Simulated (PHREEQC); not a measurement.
Part of a PHREEQC output (ion-association model, wateq4f.dat) (species under 1e-09 mol/kgw left out):

```
Initial solution 1.

-----------------------------Solution composition------------------------------

	Elements           Molality       Moles

	As(5)             3.400e-02   3.400e-02
	Cl                5.500e-02   5.500e-02
	N(5)              1.500e-02   1.500e-02
	Na                7.300e-02   7.300e-02
	P                 1.800e-02   1.800e-02
	Pb                7.500e-03   7.500e-03

----------------------------Description of solution----------------------------

                                       pH  =   2.155      Charge balance
                                       pe  =   4.000
                        Activity of water  =   0.996
                 Ionic strength (mol/kgw)  =   9.681e-02
                       Mass of water (kg)  =   1.000e+00
                 Total alkalinity (eq/kg)  =  -3.400e-02
                       Temperature (°C)  =  25.00
                  Electrical balance (eq)  =  -2.058e-11
 Percent error, 100*(Cat-|An|)/(Cat+|An|)  =  -0.00
                               Iterations  =  10
                                  Total H  = 1.111504e+02
                                  Total O  = 5.575922e+01

----------------------------Distribution of species----------------------------

                                               Log       Log       Log    mole V
   Species          Molality    Activity  Molality  Activity     Gamma  cm³/mol

   H+              8.460e-03   6.994e-03    -2.073    -2.155    -0.083      0.00
   H2O             5.551e+01   9.965e-01     1.744    -0.002     0.000     18.07
As(5)         3.400e-02
   H3AsO4          1.756e-02   1.796e-02    -1.755    -1.746     0.010     (0)
   H2AsO4-         1.644e-02   1.287e-02    -1.784    -1.890    -0.106     (0)
   HAsO4-2         3.386e-07   1.273e-07    -6.470    -6.895    -0.425     (0)
Cl            5.500e-02
   Cl-             5.166e-02   3.960e-02    -1.287    -1.402    -0.115     (0)
   PbCl+           3.030e-03   2.372e-03    -2.519    -2.625    -0.106     (0)
   PbCl2           1.456e-04   1.489e-04    -3.837    -3.827     0.010     (0)
   PbCl3-          5.982e-06   4.684e-06    -5.223    -5.329    -0.106     (0)
   PbCl4-2         2.362e-07   8.879e-08    -6.627    -7.052    -0.425     (0)
N(5)          1.500e-02
   NO3-            1.468e-02   1.110e-02    -1.833    -1.955    -0.121     (0)
   PbNO3+          3.156e-04   2.471e-04    -3.501    -3.607    -0.106     (0)
Na            7.300e-02
   Na+             7.300e-02   5.727e-02    -1.137    -1.242    -0.105     (0)
   NaHPO4-         9.936e-09   7.852e-09    -8.003    -8.105    -0.102     (0)
P             1.800e-02
   H2PO4-          1.002e-02   7.921e-03    -1.999    -2.101    -0.102     (0)
   H3PO4           7.976e-03   8.156e-03    -2.098    -2.089     0.010     (0)
   HPO4-2          1.850e-07   7.031e-08    -6.733    -7.153    -0.420     (0)
   NaHPO4-         9.936e-09   7.852e-09    -8.003    -8.105    -0.102     (0)
Pb            7.500e-03
   Pb+2            4.003e-03   1.505e-03    -2.398    -2.823    -0.425     (0)
   PbCl+           3.030e-03   2.372e-03    -2.519    -2.625    -0.106     (0)
   PbNO3+          3.156e-04   2.471e-04    -3.501    -3.607    -0.106     (0)
   PbCl2           1.456e-04   1.489e-04    -3.837    -3.827     0.010     (0)
   PbCl3-          5.982e-06   4.684e-06    -5.223    -5.329    -0.106     (0)
   PbCl4-2         2.362e-07   8.879e-08    -6.627    -7.052    -0.425     (0)
   PbOH+           5.339e-09   4.180e-09    -8.273    -8.379    -0.106     (0)
   Pb2OH+3         1.273e-09   1.408e-10    -8.895    -9.851    -0.956     (0)

------------------------------Saturation indices-------------------------------

  Phase               SI** log IAP   log K(298 K,   1 atm)

  As2O5(cr)       -11.71     -3.49    8.23  As2O5
  Clpyromorphite   16.88    -67.55  -84.43  Pb5(PO4)3Cl
  Cotunnite        -0.86     -5.63   -4.77  PbCl2
  H2(g)           -12.31    -15.46   -3.15  H2
  H2O(g)           -1.51     -0.00    1.51  H2O
  Halite           -4.23     -2.64    1.58  NaCl
  Hxypyromorphite  -1.20    -63.99  -62.79  Pb5(PO4)3OH
  Litharge        -11.23      1.49   12.72  PbO
  Massicot        -11.42      1.49   12.91  PbO
  Minium          -56.92     16.77   73.69  Pb3O4
  O2(g)           -58.57    -61.46   -2.89  O2
  Pb(OH)2          -6.67      1.48    8.15  Pb(OH)2
  Pb2O(OH)2       -23.23      2.97   26.20  PbO:Pb(OH)2
  Pb2O3           -45.76     15.28   61.04  Pb2O3
  Pb3(AsO4)2       -5.84    -41.25  -35.40  Pb3(AsO4)2
  PbHPO4            1.48     -9.98  -11.46  PbHPO4
  PbMetal         -15.09    -10.82    4.27  Pb
  PbO:0.3H2O      -11.49      1.49   12.98  PbO:0.33H2O
  Plattnerite     -35.50     13.80   49.30  PbO2

**For a gas, SI = log10(fugacity). Fugacity = pressure * phi / 1 atm.
  For ideal gases, phi = 1.
```

What share of the As does its main species hold, and what mean charge does dissolved As carry?

H3AsO4 holds 52 % of the As; over all its species the charge per As is -0.48.

This is a speciation only: nothing precipitates in the calculation. Saturation is exceeded, for instance for Clpyromorphite; the values hold only as long as no solid forms. H3PO4, which wateq4f.dat lacks, is added to it with the constant of phreeqc.dat. The database has no phosphate complexes of Pb. The database has no arsenate complexes of Pb. Rows of some solids may be left out of the saturation table. The pe isn't typed and stays at its default of 4, so the indices of metals, sulfur and redox gases mean little.
